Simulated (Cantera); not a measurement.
Predominance diagram of Cu at 1850 K against the partial pressures of O2 and F2 (log10, bar). Standard-state values (1 bar) from the NASA 1993 polynomials, evaluated with Cantera. Candidates: Cu(l), CuF2(l), Cu2O(l). Only these pure phases compete in this equilibrium. 

Which phase is stable at these pairs, and which metal-bearing vapour leads over it? (-15.3, -6.8); (-3.8, -15); (-15.3, -9.5); (-19.1, -4.1); (-7.7, -4.1); (0, -5.5); (-1.9, -12.3)


| log p(O2) | log p(F2) | phase | chief vapour | log p (bar) |
|---|---|---|---|---|
| -15.3 | -6.8 | CuF2(l) | CuF2 | -0.2 |
| -3.8 | -15 | Cu(l) | CuF | -2.9 |
| -15.3 | -9.5 | Cu(l) | CuF | -0.2 |
| -19.1 | -4.1 | CuF2(l) | CuF2 | -0.2 |
| -7.7 | -4.1 | CuF2(l) | CuF2 | -0.2 |
| 0 | -5.5 | CuF2(l) | CuF2 | -0.2 |
| -1.9 | -12.3 | Cu2O(l) | CuF | -1.7 |
